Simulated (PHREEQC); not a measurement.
PHREEQC input (ion-association model, wateq4f.dat):

```
SOLUTION 1
  temp 75
  units mg/kgw
  pH 2.62
  pe 10.4
  Na 448
  K 0.79
  Ca 59.3
  Mg 106
  Cl 350
  S(6) 1240 as SO4
  O(0) 8.32
  Li 0.683
END
```

Output (species under 1e-08 mol/kgw left out):

```
Initial solution 1.

-----------------------------Solution composition------------------------------

	Elements           Molality       Moles

	Ca                1.480e-03   1.480e-03
	Cl                9.872e-03   9.872e-03
	K                 2.020e-05   2.020e-05
	Li                9.843e-05   9.843e-05
	Mg                4.360e-03   4.360e-03
	Na                1.949e-02   1.949e-02
	O(0)              5.200e-04   5.200e-04
	S(6)              1.291e-02   1.291e-02

----------------------------Description of solution----------------------------

                                       pH  =   2.620
                                       pe  =  10.400
                        Activity of water  =   0.999
                 Ionic strength (mol/kgw)  =   3.733e-02
                       Mass of water (kg)  =   1.000e+00
                 Total alkalinity (eq/kg)  =  -5.967e-03
                       Temperature (°C)  =  75.00
                  Electrical balance (eq)  =   1.563e-03
 Percent error, 100*(Cat-|An|)/(Cat+|An|)  =   2.84
                               Iterations  =   6
                                  Total H  = 1.110184e+02
                                  Total O  = 5.555837e+01

---------------------------------Redox couples---------------------------------

	Redox couple             pe  Eh (volts)

	O(-2)/O(0)          14.4576      0.9987

----------------------------Distribution of species----------------------------

                                               Log       Log       Log    mole V
   Species          Molality    Activity  Molality  Activity     Gamma  cm³/mol

   H+              2.810e-03   2.399e-03    -2.551    -2.620    -0.069      0.00
   H2O             5.551e+01   9.992e-01     1.744    -0.000     0.000     18.48
Ca            1.480e-03
   Ca+2            1.017e-03   4.834e-04    -2.993    -3.316    -0.323     (0)
   CaSO4           4.446e-04   4.484e-04    -3.352    -3.348     0.004     (0)
   CaHSO4+         1.827e-05   1.502e-05    -4.738    -4.823    -0.085     (0)
Cl            9.872e-03
   Cl-             9.872e-03   8.057e-03    -2.006    -2.094    -0.088     (0)
K             2.020e-05
   K+              1.933e-05   1.577e-05    -4.714    -4.802    -0.088     (0)
   KSO4-           8.780e-07   7.291e-07    -6.057    -6.137    -0.081     (0)
Li            9.843e-05
   Li+             9.710e-05   8.106e-05    -4.013    -4.091    -0.078     (0)
   LiSO4-          1.333e-06   1.103e-06    -5.875    -5.958    -0.082     (0)
Mg            4.360e-03
   MgSO4           2.243e-03   2.263e-03    -2.649    -2.645     0.004     (0)
   Mg+2            2.117e-03   1.028e-03    -2.674    -2.988    -0.314     (0)
Na            1.949e-02
   Na+             1.910e-02   1.575e-02    -1.719    -1.803    -0.084     (0)
   NaSO4-          3.887e-04   3.228e-04    -3.410    -3.491    -0.081     (0)
O(0)          5.200e-04
   O2              2.600e-04   2.622e-04    -3.585    -3.581     0.004     (0)
S(6)          1.291e-02
   SO4-2           6.673e-03   3.117e-03    -2.176    -2.506    -0.331     (0)
   HSO4-           3.139e-03   2.585e-03    -2.503    -2.588    -0.084     (0)
   MgSO4           2.243e-03   2.263e-03    -2.649    -2.645     0.004     (0)
   CaSO4           4.446e-04   4.484e-04    -3.352    -3.348     0.004     (0)
   NaSO4-          3.887e-04   3.228e-04    -3.410    -3.491    -0.081     (0)
   CaHSO4+         1.827e-05   1.502e-05    -4.738    -4.823    -0.085     (0)
   LiSO4-          1.333e-06   1.103e-06    -5.875    -5.958    -0.082     (0)
   KSO4-           8.780e-07   7.291e-07    -6.057    -6.137    -0.081     (0)

------------------------------Saturation indices-------------------------------

  Phase               SI** log IAP   log K(348 K,   1 atm)

  Brucite         -11.74      2.25   13.99  Mg(OH)2
  Epsomite         -3.65     -5.50   -1.84  MgSO4:7H2O
  Gypsum           -1.11     -5.82   -4.72  CaSO4:2H2O
  H2(g)           -26.04    -29.38   -3.34  H2
  H2O(g)           -0.40     -0.00    0.40  H2O
  Halite           -5.58     -3.90    1.68  NaCl
  Mirabilite       -7.00     -6.12    0.88  Na2SO4:10H2O
  O2(g)            -0.48     -3.58   -3.10  O2
  Portlandite     -17.61      1.92   19.54  Ca(OH)2
  Thenardite       -5.87     -6.11   -0.24  Na2SO4

**For a gas, SI = log10(fugacity). Fugacity = pressure * phi / 1 atm.
  For ideal gases, phi = 1.
```

This is a speciation only: nothing precipitates in the calculation. At this temperature some constants are extrapolated from 25 °C, and those without enthalpy data are left unchanged. Rows of some solids may be left out of the saturation table. Solids whose constants lack an enthalpy keep their 25 °C log K in the table.
